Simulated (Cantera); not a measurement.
Standard-state values (1 bar) from the NASA 1993 polynomials, evaluated with Cantera. Values are per mole of reaction as written; species without (g) are pure solids or liquids, kept so even where they would boil at 1 bar.

### Question
Between 2275 and 2575 K, where is each reaction favourable under standard conditions?
- 3 Ti4O7 → O(g) + 4 Ti3O5
- O3(g) + 3 Ti → 3 TiO(g)
- TiO2 + C → CO2(g) + Ti

### Answer
- 3 Ti4O7 → O(g) + 4 Ti3O5: ΔG° is 273 kJ at 2275 K and 217 kJ at 2575 K; it stays positive (K < 1). ΔH° is 692 kJ and ΔS° 185 J/K at 2575 K.
- O3(g) + 3 Ti → 3 TiO(g): ΔG° is -719 kJ at 2275 K and -795 kJ at 2575 K; it stays negative (K > 1). ΔH° is -161 kJ and ΔS° 246 J/K at 2575 K.
- TiO2 + C → CO2(g) + Ti: ΔG° is 143 kJ at 2275 K and 99 kJ at 2575 K; it stays positive (K < 1). ΔH° is 481 kJ and ΔS° 148 J/K at 2575 K.
